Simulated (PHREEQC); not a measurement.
PHREEQC input (ion-association model, phreeqc.dat):

```
SOLUTION 1
  temp 25
  units mg/L
  pH 3.46
  pe 10.1
  Na 2240
  K 262
  Ca 49.2
  Mg 364
  Cl 1540
  S(6) 4560 as SO4
  Al 1.92
END
```

Output (species under 1e-12 mol/kgw left out):

```
Initial solution 1.

-----------------------------Solution composition------------------------------

	Elements           Molality       Moles

	Al                7.181e-05   7.181e-05
	Ca                1.239e-03   1.239e-03
	Cl                4.383e-02   4.383e-02
	K                 6.761e-03   6.761e-03
	Mg                1.511e-02   1.511e-02
	Na                9.832e-02   9.832e-02
	S(6)              4.790e-02   4.790e-02

----------------------------Description of solution----------------------------

                                       pH  =   3.460
                                       pe  =  10.100
    Specific Conductance (µS/cm,  25°C)  = 11208
                        Density (g/cm³)  =   1.00481
                               Volume (L)  =   1.00427
                        Activity of water  =   0.997
                 Ionic strength (mol/kgw)  =   1.610e-01
                       Mass of water (kg)  =   1.000e+00
                 Total alkalinity (eq/kg)  =  -9.145e-04
                       Temperature (°C)  =  25.00
                  Electrical balance (eq)  =  -7.272e-04
 Percent error, 100*(Cat-|An|)/(Cat+|An|)  =  -0.31
                               Iterations  =   7
                                  Total H  = 1.110133e+02
                                  Total O  = 5.569782e+01

----------------------------Distribution of species----------------------------

                                               Log       Log       Log    mole V
   Species          Molality    Activity  Molality  Activity     Gamma  cm³/mol

   H+              4.301e-04   3.467e-04    -3.366    -3.460    -0.094      0.00
   OH-             4.016e-11   2.909e-11   -10.396   -10.536    -0.140     -3.58
   H2O             5.551e+01   9.966e-01     1.744    -0.001     0.000     18.07
Al            7.181e-05
   AlSO4+          4.801e-05   3.572e-05    -4.319    -4.447    -0.128     (0)
   Al(SO4)2-       1.645e-05   1.224e-05    -4.784    -4.912    -0.128     (0)
   Al+3            7.255e-06   1.043e-06    -5.139    -5.982    -0.842    -40.91
   AlOH+2          8.953e-08   2.977e-08    -7.048    -7.526    -0.478    -26.99
   AlHSO4+2        3.360e-09   1.098e-09    -8.474    -8.959    -0.486     (0)
   Al(OH)2+        8.831e-10   6.706e-10    -9.054    -9.174    -0.120     (0)
Ca            1.239e-03
   Ca+2            7.574e-04   2.585e-04    -3.121    -3.588    -0.467    -17.28
   CaSO4           4.798e-04   4.980e-04    -3.319    -3.303     0.016      7.50
   CaHSO4+         1.501e-06   1.135e-06    -5.824    -5.945    -0.121     (0)
Cl            4.383e-02
   Cl-             4.383e-02   3.207e-02    -1.358    -1.494    -0.136     18.42
K             6.761e-03
   K+              6.301e-03   4.590e-03    -2.201    -2.338    -0.138      9.31
   KSO4-           4.601e-04   3.494e-04    -3.337    -3.457    -0.120     34.45
Mg            1.511e-02
   Mg+2            8.021e-03   2.896e-03    -2.096    -2.538    -0.442    -20.99
   MgSO4           7.087e-03   7.355e-03    -2.150    -2.133     0.016      5.84
   MgOH+           3.896e-11   3.022e-11   -10.409   -10.520    -0.110     (0)
Na            9.832e-02
   Na+             9.326e-02   7.076e-02    -1.030    -1.150    -0.120     -0.99
   NaSO4-          5.060e-03   3.842e-03    -2.296    -2.415    -0.120     17.12
S(6)          4.790e-02
   SO4-2           3.425e-02   1.083e-02    -1.465    -1.965    -0.500     15.91
   MgSO4           7.087e-03   7.355e-03    -2.150    -2.133     0.016      5.84
   NaSO4-          5.060e-03   3.842e-03    -2.296    -2.415    -0.120     17.12
   HSO4-           4.830e-04   3.652e-04    -3.316    -3.437    -0.121     40.61
   CaSO4           4.798e-04   4.980e-04    -3.319    -3.303     0.016      7.50
   KSO4-           4.601e-04   3.494e-04    -3.337    -3.457    -0.120     34.45
   AlSO4+          4.801e-05   3.572e-05    -4.319    -4.447    -0.128     (0)
   Al(SO4)2-       1.645e-05   1.224e-05    -4.784    -4.912    -0.128     (0)
   CaHSO4+         1.501e-06   1.135e-06    -5.824    -5.945    -0.121     (0)
   AlHSO4+2        3.360e-09   1.098e-09    -8.474    -8.959    -0.486     (0)

------------------------------Saturation indices-------------------------------

  Phase               SI** log IAP   log K(298 K,   1 atm)

  Al(OH)3(a)       -6.41      4.39   10.80  Al(OH)3
  Alunite          -2.06     -3.46   -1.40  KAl3(SO4)2(OH)6
  Gibbsite         -3.72      4.39    8.11  Al(OH)3
  Gypsum           -0.97     -5.56   -4.58  CaSO4:2H2O
  H2(g)           -27.17    -30.27   -3.10  H2
  H2O(g)           -1.50     -0.00    1.50  H2O
  Halite           -4.21     -2.64    1.57  NaCl
  O2(g)           -28.95    -31.84   -2.89  O2
  Sylvite          -4.73     -3.83    0.90  KCl

**For a gas, SI = log10(fugacity). Fugacity = pressure * phi / 1 atm.
  For ideal gases, phi = 1.
```

This is a speciation only: nothing precipitates in the calculation. Complexes and solids missing from the database can't appear. Rows of some solids may be left out of the saturation table.
